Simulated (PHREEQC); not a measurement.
Part of a PHREEQC output (ion-association model, phreeqc.dat) (species under 1e-09 mol/kgw left out):

```
Initial solution 1.

-----------------------------Solution composition------------------------------

	Elements           Molality       Moles

	Cu(2)             7.600e-05   7.600e-05
	Fe(3)             7.300e-03   7.300e-03
	N(5)              2.190e-02   2.190e-02
	S(6)              1.801e-01   1.801e-01

----------------------------Description of solution----------------------------

                                       pH  =   0.782      Charge balance
                                       pe  =   4.000
    Specific Conductance (µS/cm,  25°C)  = 65764
                        Density (g/cm³)  =   1.00931
                               Volume (L)  =   1.01003
                        Activity of water  =   0.993
                 Ionic strength (mol/kgw)  =   2.495e-01
                       Mass of water (kg)  =   1.000e+00
                 Total alkalinity (eq/kg)  =  -3.746e-01
                       Temperature (°C)  =  25.00
                  Electrical balance (eq)  =   3.456e-14
 Percent error, 100*(Cat-|An|)/(Cat+|An|)  =   0.00
                               Iterations  =  18
                                  Total H  = 1.113724e+02
                                  Total O  = 5.629223e+01

----------------------------Distribution of species----------------------------

                                               Log       Log       Log    mole V
   Species          Molality    Activity  Molality  Activity     Gamma  cm³/mol

   H+              2.092e-01   1.651e-01    -0.679    -0.782    -0.103      0.00
   H2O             5.551e+01   9.930e-01     1.744    -0.003     0.000     18.07
Cu(2)         7.600e-05
   Cu+2            5.426e-05   1.663e-05    -4.266    -4.779    -0.514    -25.69
   CuSO4           2.174e-05   2.302e-05    -4.663    -4.638     0.025     13.09
Fe(3)         7.300e-03
   FeHSO4+2        3.410e-03   1.014e-03    -2.467    -2.994    -0.527     (0)
   FeSO4+          3.165e-03   2.293e-03    -2.500    -2.640    -0.140     (0)
   Fe(SO4)2-       4.606e-04   3.401e-04    -3.337    -3.468    -0.132     (0)
   Fe+3            2.600e-04   3.084e-05    -3.585    -4.511    -0.926     (0)
   FeOH+2          4.347e-06   1.198e-06    -5.362    -5.922    -0.560     (0)
   Fe2(OH)2+4      4.947e-09   3.862e-11    -8.306   -10.413    -2.108     (0)
   Fe(OH)2+        3.256e-09   2.386e-09    -8.487    -8.622    -0.135     (0)
N(5)          2.190e-02
   NO3-            2.190e-02   1.478e-02    -1.660    -1.830    -0.171     29.95
S(6)          1.801e-01
   HSO4-           1.474e-01   1.088e-01    -0.832    -0.963    -0.132     40.70
   SO4-2           2.518e-02   6.780e-03    -1.599    -2.169    -0.570     16.28
   FeHSO4+2        3.410e-03   1.014e-03    -2.467    -2.994    -0.527     (0)
   FeSO4+          3.165e-03   2.293e-03    -2.500    -2.640    -0.140     (0)
   Fe(SO4)2-       4.606e-04   3.401e-04    -3.337    -3.468    -0.132     (0)
   CuSO4           2.174e-05   2.302e-05    -4.663    -4.638     0.025     13.09

------------------------------Saturation indices-------------------------------

  Phase               SI** log IAP   log K(298 K,   1 atm)

  Fe(OH)3(a)       -7.06     -2.17    4.89  Fe(OH)3
  Goethite         -1.17     -2.17   -1.00  FeOOH
  H2(g)            -9.61    -12.71   -3.10  H2
  H2O(g)           -1.51     -0.00    1.50  H2O
  Hematite         -0.33     -4.34   -4.01  Fe2O3
  O2(g)           -64.06    -66.96   -2.89  O2

**For a gas, SI = log10(fugacity). Fugacity = pressure * phi / 1 atm.
  For ideal gases, phi = 1.
```

Task: What share of the Fe does its main species hold, and what mean charge does dissolved Fe carry?

Result: FeHSO4+2 holds 47 % of the Fe; over all its species the charge per Fe is 1.41.

This is a speciation only: nothing precipitates in the calculation. Rows of some solids may be left out of the saturation table. The pe isn't typed and stays at its default of 4, so the indices of metals, sulfur and redox gases mean little. The printed conductance leaves out ions that have no diffusion coefficient in the database.
